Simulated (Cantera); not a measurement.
Thermodynamics of silicon carbide growth, feed CH3SiH3 + C3H8 + H2

Input: 1 mol CH3SiH3, 0.03 mol C3H8, a varied amount of H2, held at 0.170 bar.

These are equilibrium values from Cantera (NASA tables, ideal gas, pure condensed phases), not measurements of a reactor. Candidate condensed phases: C, C6H6, C7H8, C8H18, Si, SiC; 87 gas species. The feed counts by its element totals alone. Kinetics and transport are ignored.

Task: Map the stable condensed phases over T = 1600, 1650, 1700, 1750, 1800, 1850, 1900, 1950, 2000, 2050 K and n(H2) in mol = 25, 35, 49, 69, 97, 140, 190, 270, 380, 530, 740, 1000.

Result: 
```
T in K \ n(H2) in mol
           25   35   49   69   97  140  190  270  380  530  740 1000
   2050     A    A    B    B    B    B    B    B    B    B    B    B
   2000     A    A    A    B    B    B    B    B    B    B    B    B
   1950     A    A    A    A    B    B    B    B    B    B    B    B
   1900     A    A    A    A    A    B    B    B    B    B    B    B
   1850     A    A    A    A    A    B    B    B    B    B    B    B
   1800     A    A    A    A    A    A    B    B    B    B    B    B
   1750     A    A    A    A    A    A    A    B    B    B    B    B
   1700     A    A    A    A    A    A    A    B    B    B    B    B
   1650     A    A    A    A    A    A    A    A    B    B    B    B
   1600     A    A    A    A    A    A    A    B    B    B    B    B
```
A: C + SiC; B: SiC.
